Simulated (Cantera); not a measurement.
Roasting and sulfation: Fe₂O₃ + SO₂ + N₂

Input: 1 mol Fe₂O₃, a varied amount of SO₂, 27 mol N₂, held at 0.510 bar.

These are equilibrium values from Cantera (NASA tables, ideal gas, pure condensed phases), not measurements of a reactor. Candidate condensed phases: Fe, FeO, FeS, FeSO₄, FeS₂, Fe₂O₃, Fe₂(SO₄)₃, Fe₃O₄, S; 19 gas species. Mutual solubility and eutectic melting of coexisting phases are not modelled. Rates play no part.

Stable condensed phases:

```
T in K \ n(SO₂) in mol
         0.12 0.63  1.1  1.7  2.2  2.7  3.2
   1450     A    A    A    A    A    A    A
   1350     A    A    A    A    A    A    A
   1250     A    A    A    A    A    A    A
   1150     B    A    A    A    A    A    A
   1050     B    B    B    A    A    A    A
    950     B    B    B    B    B    B    B
    850     B    B    B    B    B    B    B
    750     B    B    B    B    B    B    B
    650     B    B    B    B    B    B    B
```

A: Fe₂O₃ + Fe₃O₄; B: Fe₂O₃.
